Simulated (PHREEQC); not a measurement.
PHREEQC input (Pitzer model, pitzer.dat):

```
SOLUTION 1
  temp 25
  units mol/kgw
  pH 7 charge
  Na 2
  Cl 6.8
  Ca 3.4
END
```

Output (species under 1e-12 mol/kgw left out):

```
Initial solution 1.

-----------------------------Solution composition------------------------------

	Elements           Molality       Moles

	Ca                3.400e+00   3.400e+00
	Cl                6.800e+00   6.800e+00
	Na                2.000e+00   2.000e+00

----------------------------Description of solution----------------------------

                                       pH  =  12.331      Charge balance
                                       pe  =   4.000
    Specific Conductance (µS/cm,  25°C)  = 208324
                        Density (g/cm³)  =   1.28565
                               Volume (L)  =   1.13355
                        Activity of water  =   0.709
                 Ionic strength (mol/kgw)  =   1.220e+01
                       Mass of water (kg)  =   1.000e+00
                 Total alkalinity (eq/kg)  =   2.000e+00
                       Temperature (°C)  =  25.00
                  Electrical balance (eq)  =  -1.496e-09
 Percent error, 100*(Cat-|An|)/(Cat+|An|)  =  -0.00
                               Iterations  =  17
                         Gamma iterations  =   6
                      Osmotic coefficient  =   1.34676
                         Density of water  =   0.99704
                                  Total H  = 1.130124e+02
                                  Total O  = 5.750622e+01

----------------------------Distribution of species----------------------------

                                                    MacInnes  MacInnes
                                MacInnes       Log       Log       Log    mole V
   Species          Molality    Activity  Molality  Activity     Gamma  cm³/mol

   OH-             2.000e+00   1.537e-02     0.301    -1.813    -2.114     12.46
   H2O             5.551e+01   7.086e-01     1.744    -0.150     0.000     18.07
Ca            3.400e+00
   Ca+2            3.400e+00   7.841e+00     0.531     0.894     0.363    -11.95
Cl            6.800e+00
   Cl-             6.800e+00   5.399e+00     0.833     0.732    -0.100     20.81
Na            2.000e+00
   Na+             2.000e+00   8.788e+00     0.301     0.944     0.643      2.39

------------------------------Saturation indices-------------------------------

  Phase               SI** log IAP   log K(298 K,   1 atm)

  H2O(g)           -1.65     -0.15    1.50  H2O
  Halite            0.09      1.68    1.58  NaCl
  Portlandite       2.46     -2.73   -5.19  Ca(OH)2

**For a gas, SI = log10(fugacity). Fugacity = pressure * phi / 1 atm.
  For ideal gases, phi = 1.
```

This is a speciation only: nothing precipitates in the calculation. Saturation is exceeded, for instance for Portlandite, Halite; the values hold only as long as no solid forms. In brines, pH and single-ion activities rest on the MacInnes convention. Rows of some solids may be left out of the saturation table. The pe isn't typed and stays at its default of 4, so the indices of metals, sulfur and redox gases mean little.
